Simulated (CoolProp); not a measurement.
A single-stage vapour-compression cycle with the fluid: evaporating at 237.15 K (dew point), condensing at 284.15 K (bubble point), superheat 0 K, subcooling 2 K, compressor efficiency 0.85, no pressure losses. The same conditions are run with several fluids, on thermodynamics alone (safety and materials aside).

Computed with CoolProp (reference Helmholtz-energy equation of state of each fluid (carbonyl sulfide: Lemmon 2006; hydrogen sulfide: Lemmon 2006; CH3F (R41): Lemmon 2006; chlorine: Thol 2021; dimethyl ether: Wu 2011; CHF3 (R23): Penoncello 2003)).

Task: Rank carbonyl sulfide, hydrogen sulfide, CH3F (R41), chlorine, dimethyl ether, CHF3 (R23) by cooling COP, highest first.

Result: dimethyl ether (3.68), carbonyl sulfide (3.60), chlorine (3.57), hydrogen sulfide (3.52), CH3F (R41) (3.22), CHF3 (R23) (2.88)

```json
[
 {"fluid": "carbonyl sulfide", "pressure ratio": "4.76", "discharge temperature (K)": "343.5", "refrigerating effect (kJ/kg)": "243", "volumetric capacity (kJ/m³)": "1450"},
 {"fluid": "hydrogen sulfide", "pressure ratio": "4.66", "discharge temperature (K)": "364.4", "refrigerating effect (kJ/kg)": "423", "volumetric capacity (kJ/m³)": "2320"},
 {"fluid": "CH3F (R41)", "pressure ratio": "4.09", "discharge temperature (K)": "338.7", "refrigerating effect (kJ/kg)": "309", "volumetric capacity (kJ/m³)": "4110"},
 {"fluid": "chlorine", "pressure ratio": "5.62", "discharge temperature (K)": "384.1", "refrigerating effect (kJ/kg)": "245", "volumetric capacity (kJ/m³)": "836"},
 {"fluid": "dimethyl ether", "pressure ratio": "6.37", "discharge temperature (K)": "316.8", "refrigerating effect (kJ/kg)": "375", "volumetric capacity (kJ/m³)": "545"},
 {"fluid": "CHF3 (R23)", "pressure ratio": "4.07", "discharge temperature (K)": "318.7", "refrigerating effect (kJ/kg)": "122", "volumetric capacity (kJ/m³)": "4250"}
]
```
